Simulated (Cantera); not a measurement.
What does this Cantera script print?

```python
import numpy as np
import cantera as ct

gas_names = """
    C CN CO CO2 C2 CCN CNC C2N2 C2O C3 C3O2 C4 C4N2 C5 N NCO NO NO2 NO3 N2 N2O O O2 O3 Si SiC SiC2 SiN
    SiO SiO2 Si2 Si2C Si2N Si3
""".split()
cond_names = """
    C(gr) Si(cr) Si(L) SiC(b) SiO2(Lqz) SiO2(hqz) SiO2(L) Si2N2O(s) Si3N4(a)
""".split()


def load(file, names, dense=False):
    # The tables refer to 1 bar. Condensed volumes are neglected.
    table = {s.name: s for s in ct.Species.list_from_file(file)}
    out = []
    for n in names:
        d = dict(table[n].input_data)
        d["thermo"] = dict(d["thermo"], **{"reference-pressure": 1e5})
        if dense:
            d["equation-of-state"] = {"model": "constant-volume", "density": "1e6 g/cm^3"}
        out.append(ct.Species.from_dict(d))
    return out


gas = ct.Solution(thermo="ideal-gas", species=load("nasa_gas.yaml", gas_names))
cond = {s.name: ct.Solution(thermo="fixed-stoichiometry", species=[s], name=s.name)
        for s in load("nasa_condensed.yaml", cond_names, dense=True)}
atoms = {
    'SiC': {'Si': 1, 'C': 1},
    'CO2': {'C': 1, 'O': 2},
    'N2': {'N': 2},
}
top_T = {'C(gr)': 4500, 'SiC(b)': 3050, 'Si2N2O(s)': 2100, 'Si3N4(a)': 2400}  # K; cautious upper limits of use, not melting points


def equilibrate(T, P, feed):
    n = {}
    for name, mol in feed.items():
        for a, k in atoms[name].items():
            n[a] = n.get(a, 0.0) + k * mol
    gas.TPX = T, P, n
    mass = sum(n.values()) * gas.mean_molecular_weight
    gas.equilibrate("TP")
    valid = [c for c in cond.values() if c.min_temp <= T <= top_T.get(c.name, c.max_temp)]
    mix = ct.Mixture([(gas, mass / gas.mean_molecular_weight)] + [(c, 0.0) for c in valid])
    mix.T, mix.P = T, P
    mix.equilibrate("TP", solver="vcs", rtol=1e-11, max_steps=5000)
    return mix


results = []
feed = {'SiC': 1, 'CO2': 2.9, 'N2': 1.4}  # mol
P = 101325  # Pa
for T in [1350, 1450, 1550, 1650, 1750, 1850, 1950, 2050, 2150]:
    mix = equilibrate(T, P, feed)
    results.append((T, P, feed, dict(zip(mix.species_names, mix.species_moles))))
    x = sorted(zip(gas.X, gas.species_names), reverse=True)
    print(f"T = {T:g} K  P = {P:g} Pa  gas = {mix.phase_moles(0):.4g} mol")
    print("   x: " + "  ".join(f"{s} {v:.3e}" for v, s in x if v > 0.001))
    print("   condensed (mol): " + ("  ".join(f"{mix.phase(i).name} {mix.phase_moles(i):.4g}"
          for i in range(1, mix.n_phases) if mix.phase_moles(i) > 1e-12) or "none"))
```

Output:

```
T = 1350 K  P = 101325 Pa  gas = 5.192 mol
   x: CO 7.288e-01  N2 2.697e-01  CO2 1.569e-03
   condensed (mol): C(gr) 0.1081  SiO2(hqz) 1
T = 1450 K  P = 101325 Pa  gas = 5.197 mol
   x: CO 7.301e-01  N2 2.694e-01
   condensed (mol): C(gr) 0.1029  SiO2(hqz) 1
T = 1550 K  P = 101325 Pa  gas = 5.199 mol
   x: CO 7.305e-01  N2 2.693e-01
   condensed (mol): C(gr) 0.1012  SiO2(hqz) 1
T = 1650 K  P = 101325 Pa  gas = 5.267 mol
   x: CO 7.403e-01  N2 2.595e-01
   condensed (mol): SiO2(hqz) 0.9326  Si2N2O(s) 0.03337
T = 1750 K  P = 101325 Pa  gas = 5.274 mol
   x: CO 7.394e-01  N2 2.594e-01  SiO 1.036e-03
   condensed (mol): SiO2(L) 0.931  Si2N2O(s) 0.03179
T = 1850 K  P = 101325 Pa  gas = 5.312 mol
   x: CO 7.340e-01  N2 2.594e-01  SiO 6.460e-03
   condensed (mol): SiO2(L) 0.9213  Si2N2O(s) 0.02217
T = 1950 K  P = 101325 Pa  gas = 5.402 mol
   x: CO 7.217e-01  N2 2.592e-01  SiO 1.879e-02
   condensed (mol): SiO2(L) 0.8985
T = 2050 K  P = 101325 Pa  gas = 5.406 mol
   x: CO 7.202e-01  N2 2.590e-01  SiO 1.967e-02  CO2 1.169e-03
   condensed (mol): SiO2(L) 0.8937
T = 2150 K  P = 101325 Pa  gas = 5.421 mol
   x: CO 7.155e-01  N2 2.582e-01  SiO 2.234e-02  CO2 3.896e-03
   condensed (mol): SiO2(L) 0.8789
```

Equilibrium computed with Cantera from the NASA thermochemical tables; the gas is ideal and each condensed phase is pure. Mutual solubility and eutectic melting of coexisting phases are not modelled. The tables hold silica as quartz up to 1696 K and as liquid above; real silica turns to tridymite and cristobalite and melts near 1996 K.
